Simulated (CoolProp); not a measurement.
The fluid at 293.15 K and 6.34 MPa flows at 0.065 m/s in a round tube of 2 mm bore and 15 µm roughness, fully developed (64/Re and Nu = 3.66 if laminar; Colebrook and Gnielinski if turbulent). The same conditions are run with several fluids, on thermodynamics alone (safety and materials aside).

The numbers come from the reference Helmholtz-energy equation of state of each fluid (sulfur hexafluoride: Guder 2009; R143a: Lemmon and Jacobsen 2000; R11: Jacobsen 1992; ammonia: Gao 2020; R1234ze(E): Thol 2016) in CoolProp.

```csv
fluid,Reynolds number,Darcy friction factor,pressure drop (Pa/m),heat-transfer coefficient (W/(m² K)),mass flow (kg/h)
sulfur hexafluoride,1220,0.0526,83.0,111,1.10
R143a,998,0.0641,67.0,142,0.728
R11,402,0.159,253,166,1.11
ammonia,559,0.114,74.4,933,0.452
R1234ze(E),703,0.0910,116,146,0.886
```

Transport values come from each fluid's own correlations; those of R143a, R11, R1234ze(E) are estimates that may be off by 10 % or more.
